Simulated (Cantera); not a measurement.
An adiabatic, constant-volume homogeneous reactor starts with C3H8 : O2 : N2 = 1 : 2.63 : 9.89 (molar parts), equivalence ratio 1.9, at 1450 K and 3.80 bar. Integrator tolerance rtol = 1e-08.

Model: GRI-Mech 3.0 (53 species, 325 reactions), integrated in Cantera. GRI-Mech 3.0 was tuned for natural gas; its chemistry of propane as a main component is partial and can be far from experiment.

### Question
What does this change do: 0.23 parts CO2 added?

### Answer
```tsv
quantity	before	after
time of steepest temperature rise	58.3 µs	59.7 µs
temperature at 4.00 s	2929 K	2900 K
equilibrium temperature	2929 K	2900 K
x(C3H8) at 4.00 s	<1e-12 (gas-phase equilibrium <1e-12)	<1e-12 (gas-phase equilibrium <1e-12)
x(O2) at 4.00 s	0.000107 (gas-phase equilibrium 0.000107)	0.000119 (gas-phase equilibrium 0.000119)
x(CH2CO) at 4.00 s	1.43e-12 (gas-phase equilibrium 1.54e-12)	1.23e-12 (gas-phase equilibrium 1.33e-12)
x(O) at 4.00 s	0.000294 (gas-phase equilibrium 0.000294)	0.000281 (gas-phase equilibrium 0.000281)
x(H) at 4.00 s	0.0140 (gas-phase equilibrium 0.0140)	0.0123 (gas-phase equilibrium 0.0123)
x(H2O2) at 4.00 s	5.36e-8 (gas-phase equilibrium 5.36e-8)	5.73e-8 (gas-phase equilibrium 5.73e-8)
x(CH4) at 4.00 s	1.65e-10 (gas-phase equilibrium 1.84e-10)	1.32e-10 (gas-phase equilibrium 1.48e-10)
```

### Question
What does this change do: constant pressure in place of constant volume?

### Answer
| quantity | before | after |
|---|---|---|
| time of steepest temperature rise | 58.3 µs | 66.9 µs |
| temperature at 4.00 s | 2929 K | 2618 K |
| equilibrium temperature | 2929 K | 2618 K |
| x(C3H8) at 4.00 s | <1e-12 (gas-phase equilibrium <1e-12) | <1e-12 (gas-phase equilibrium <1e-12) |
| x(O2) at 4.00 s | 0.000107 (gas-phase equilibrium 0.000107) | 2.29e-5 (gas-phase equilibrium 2.29e-5) |
| x(CH2CO) at 4.00 s | 1.43e-12 (gas-phase equilibrium 1.54e-12) | <1e-12 (gas-phase equilibrium <1e-12) |
| x(O) at 4.00 s | 0.000294 (gas-phase equilibrium 0.000294) | 6.25e-5 (gas-phase equilibrium 6.25e-5) |
| x(H) at 4.00 s | 0.0140 (gas-phase equilibrium 0.0140) | 0.00744 (gas-phase equilibrium 0.00744) |
| x(H2O2) at 4.00 s | 5.36e-8 (gas-phase equilibrium 5.36e-8) | 9.20e-9 (gas-phase equilibrium 9.20e-9) |
| x(CH4) at 4.00 s | 1.65e-10 (gas-phase equilibrium 1.84e-10) | 7.43e-11 (gas-phase equilibrium 8.31e-11) |
